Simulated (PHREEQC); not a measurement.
Predominance of Mn at 25 °C: total Mn 2e-06 mol/kgw, in an inert sodium salt; pH is set by adding NaOH or an inert acid, and the ionic strength runs from 0.0010 to 0.53 mol/kgw over the map. No CO2 enters from the air. The second axis is log10 of total C(4) in mol/kgw; Mn is present as Mn(2), closed to oxygen. Solids allowed: Rhodochrosite, Pyrochroite. Others were left out.  Each point names the form that holds most of the Mn.

Computed with PHREEQC (ion-association model, wateq4f.dat).

**Question.** At log total C(4) = -2, how does the predominant form change with pH (grid from 1 to 13, step 1)?

**Answer.** Mn+2 at pH 1 to 7; Rhodochrosite (solid) at pH 8 to 11; Pyrochroite (solid) at pH 12 to 13.

**Question.** At log total C(4) = -2.33, how does the predominant form change with pH (grid from 1 to 13, step 1)?

**Answer.** Mn+2 at pH 1 to 8; Rhodochrosite (solid) at pH 9 to 11; Pyrochroite (solid) at pH 12 to 13.

Phases and species missing from the database can't appear, and slow reactions may keep a real system off this map.
